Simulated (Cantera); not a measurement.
A Cantera script and what it prints.

```python
import numpy as np
import cantera as ct

gas_names = """
    AL ALF ALF2 ALF3 ALN AL2 AL2F6 F F2 N NF NF2 NF3 N2
""".split()
cond_names = """
    AL(cr) AL(L) ALF3(a) ALF3(b) ALF3(L) ALN(s)
""".split()


# ... load() reads the species with a 1 bar reference pressure and builds the phases ...
atoms = {
    'AlN': {'AL': 1, 'N': 1},
    'F2': {'F': 2},
    'N2': {'N': 2},
}
top_T = {'ALN(s)': 2750}  # K; cautious upper limits of use, not melting points


# ... equilibrate(T, P, feed) seeds the gas with the atoms and calls Mixture.equilibrate('TP', solver="vcs", rtol=1e-11, max_steps=5000) ...
results = []
feed = {'AlN': 1, 'F2': 1.1, 'N2': 11}  # mol
T = 1423.15  # K
for P in [1, 3.6, 13, 46, 170, 600, 2200, 7700, 28000, 100000]:
    mix = equilibrate(T, P, feed)
    results.append((T, P, feed, dict(zip(mix.species_names, mix.species_moles))))

top = {s: max(r[3][s] / sum(r[3][g] for g in gas_names) for r in results) for s in gas_names}
cols = sorted((s for s in top if top[s] > 1e-05), key=lambda s: -top[s])[:6]
seen = [c for c in cond_names if any(r[3].get(c, 0) > 1e-12 for r in results)]
print("log10 of partial pressures in bar; condensed amounts in mol")
print(f"{'P/Pa':>10s}" + "".join(f"{s[:9]:>10s}" for s in cols + seen))
for T, P, feed, n in results:
    ng = sum(n[g] for g in gas_names)
    print(f"{P:10.4g}" + "".join(f"{np.log10(max(n[s] / ng * P / 1e5, 1e-99)):10.3f}" for s in cols)
          + "".join(f"{n.get(c, 0):10.4g}" for c in seen))
```

Result:

```
log10 of partial pressures in bar; condensed amounts in mol
      P/Pa        N2      ALF3       ALF      ALF2     AL2F6    ALN(s)
         1    -5.036    -6.353    -6.547    -7.137   -12.954         0
       3.6    -4.480    -5.797    -5.991    -6.581   -11.842         0
        13    -3.922    -5.239    -5.433    -6.023   -10.726         0
        46    -3.373    -4.690    -4.885    -5.475    -9.629         0
       170    -2.803    -4.089    -4.455    -4.959    -8.425   0.06958
       600    -2.251    -3.477    -4.436    -4.644    -7.203    0.2016
      2200    -1.685    -2.891    -4.429    -4.347    -6.030    0.2447
      7700    -1.141    -2.340    -4.427    -4.071    -4.928    0.2583
   2.8e+04    -0.580    -1.781    -4.427    -3.792    -3.811    0.2633
     1e+05    -0.026    -1.245    -4.433    -3.526    -2.739    0.2652
```

Method: chemical equilibrium by Gibbs-energy minimisation in Cantera with the NASA 1993 tables (ideal gas, pure condensed phases). The tables' values for AlF2 are old estimates; treat these amounts as uncertain.
